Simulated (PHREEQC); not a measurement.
Part of a PHREEQC output (ion-association model, phreeqc.dat) (species under 1e-09 mol/kgw left out):

```
Initial solution 1.

-----------------------------Solution composition------------------------------

	Elements           Molality       Moles

	Cl                5.000e-04   5.000e-04
	Li                5.000e-04   5.000e-04
	Mg                7.200e-03   7.200e-03
	S(6)              1.590e-02   1.590e-02

----------------------------Description of solution----------------------------

                                       pH  =   1.974      Charge balance
                                       pe  =   4.000
    Specific Conductance (µS/cm,  25°C)  = 5512
                        Density (g/cm³)  =   0.99853
                               Volume (L)  =   1.00322
                        Activity of water  =   0.999
                 Ionic strength (mol/kgw)  =   3.527e-02
                       Mass of water (kg)  =   1.000e+00
                 Total alkalinity (eq/kg)  =  -1.740e-02
                       Temperature (°C)  =  25.00
                  Electrical balance (eq)  =   1.272e-11
 Percent error, 100*(Cat-|An|)/(Cat+|An|)  =   0.00
                               Iterations  =   9
                                  Total H  = 1.110298e+02
                                  Total O  = 5.556982e+01

----------------------------Distribution of species----------------------------

                                               Log       Log       Log    mole V
   Species          Molality    Activity  Molality  Activity     Gamma  cm³/mol

   H+              1.224e-02   1.062e-02    -1.912    -1.974    -0.062      0.00
   H2O             5.551e+01   9.994e-01     1.744    -0.000     0.000     18.07
Cl            5.000e-04
   Cl-             5.000e-04   4.181e-04    -3.301    -3.379    -0.078     18.22
Li            5.000e-04
   Li+             4.909e-04   4.179e-04    -3.309    -3.379    -0.070     -1.26
   LiSO4-          9.082e-06   7.673e-06    -5.042    -5.115    -0.073     (0)
Mg            7.200e-03
   Mg+2            4.754e-03   2.501e-03    -2.323    -2.602    -0.279    -21.39
   MgSO4           2.446e-03   2.466e-03    -2.612    -2.608     0.004      5.84
S(6)          1.590e-02
   SO4-2           8.281e-03   4.206e-03    -2.082    -2.376    -0.294     15.10
   HSO4-           5.164e-03   4.342e-03    -2.287    -2.362    -0.075     40.42
   MgSO4           2.446e-03   2.466e-03    -2.612    -2.608     0.004      5.84
   LiSO4-          9.082e-06   7.673e-06    -5.042    -5.115    -0.073     (0)

------------------------------Saturation indices-------------------------------

  Phase               SI** log IAP   log K(298 K,   1 atm)

  H2(g)           -12.00    -15.10   -3.10  H2
  H2O(g)           -1.50     -0.00    1.50  H2O
  O2(g)           -59.29    -62.18   -2.89  O2

**For a gas, SI = log10(fugacity). Fugacity = pressure * phi / 1 atm.
  For ideal gases, phi = 1.
```

Task: What share of the S does its main species hold, and what mean charge does dissolved S carry?

Result: SO4-2 holds 52 % of the S; over all its species the charge per S is -1.37.

This is a speciation only: nothing precipitates in the calculation. Rows of some solids may be left out of the saturation table. The pe isn't typed and stays at its default of 4, so the indices of metals, sulfur and redox gases mean little.
